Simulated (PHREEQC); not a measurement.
Consider water at 20 °C with 0.0023 mol/kgw HF, 0.0021 mol/kgw Na2CO3 and 0.0016 mol/kgw NaCl. Closed to the air; pH follows from the charge balance.

All values are PHREEQC results (ion-association model, wateq4f.dat), not measurements.

Each row changes one thing in this solution. This is a speciation only: nothing precipitates in the calculation.

```json
[
 {"case": "as made", "pH": "7.32", "ionic strength (mol/kgw)": "0.00579", "NaF (mol/kgw)": "6.49e-6", "HF (mol/kgw)": "1.39e-7", "HF2- (mol/kgw)": "1.18e-9", "SI of Halite (NaCl)": "-6.67"},
 {"case": "2.6e-05 mol/kgw H3PO4 added", "pH": "7.23", "ionic strength (mol/kgw)": "0.00581", "NaF (mol/kgw)": "6.49e-6", "HF (mol/kgw)": "1.70e-7", "HF2- (mol/kgw)": "1.44e-9", "SI of Halite (NaCl)": "-6.67"},
 {"case": "Na2CO3 left out", "pH": "3.02", "ionic strength (mol/kgw)": "0.00262", "NaF (mol/kgw)": "8.32e-7", "HF (mol/kgw)": "0.00127", "HF2- (mol/kgw)": "4.72e-6", "SI of Halite (NaCl)": "-7.21"},
 {"case": "temperature from 20 to 85 °C", "pH": "7.26", "ionic strength (mol/kgw)": "0.00579", "NaF (mol/kgw)": "6.35e-6", "HF (mol/kgw)": "5.60e-7", "HF2- (mol/kgw)": "5.42e-9", "SI of Halite (NaCl)": "-6.81"},
 {"case": "diluted 2-fold with water", "pH": "7.33", "ionic strength (mol/kgw)": "0.00290", "NaF (mol/kgw)": "1.70e-6", "HF (mol/kgw)": "6.97e-8", "HF2- (mol/kgw)": "2.95e-10", "SI of Halite (NaCl)": "-7.26"}
]
```

H3PO4, which wateq4f.dat lacks, is added to it with the constant of phreeqc.dat. Constants without temperature data keep their 25 °C values here.
